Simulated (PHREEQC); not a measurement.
0.032 mol of Pyrite (FeS2) reacts with 1 kg of water holding 0.0045 mol/kgw NaHCO3 and 0.01 mol/kgw MgCl2 at 25 °C by the database's rate law, with log area 1.6 (m² per mol), exponents 0.67, 0.5 (O2) and -0.11 (H+). O2 is buffered at 0.21 atm. CO2 from the air is kept out. Nothing may precipitate in this run.

The numbers come from PHREEQC with the ion-association model, phreeqc.dat.

Problem. Predict pH, dissolved Fe (mol/kgw), dissolved S (mol/kgw) at time (s) = 19900, 31500, 500000.

Solution. 
```
time (s)    pH  dissolved Fe (mol/kgw)  dissolved S (mol/kgw)
--------  ----  ----------------------  ---------------------
19900     7.74                 1.91e-5                3.81e-5
31500     7.66                 2.98e-5                5.97e-5
500000    6.64                0.000392               0.000785
```

Along this series the solution becomes supersaturated in solids that the run did not let form, among them Fe(OH)3(a).
